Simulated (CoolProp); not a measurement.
CF3OCH3 (HFE-143m) at 292.48 K and 0.257 MPa is throttled through a valve to 0.0465 MPa with no heat exchange. Each further row changes one setting.

Values from CoolProp's reference Helmholtz-energy equation of state, Akasaka 2012.

```json
[
 {"case": "as stated", "temperature change (K)": "-5.7", "final density (kg/m³)": "1.98"},
 {"case": "outlet pressure 0.0139 MPa", "temperature change (K)": "-6.6", "final density (kg/m³)": "0.587"},
 {"case": "outlet pressure 0.0605 MPa", "temperature change (K)": "-5.3", "final density (kg/m³)": "2.58"}
]
```
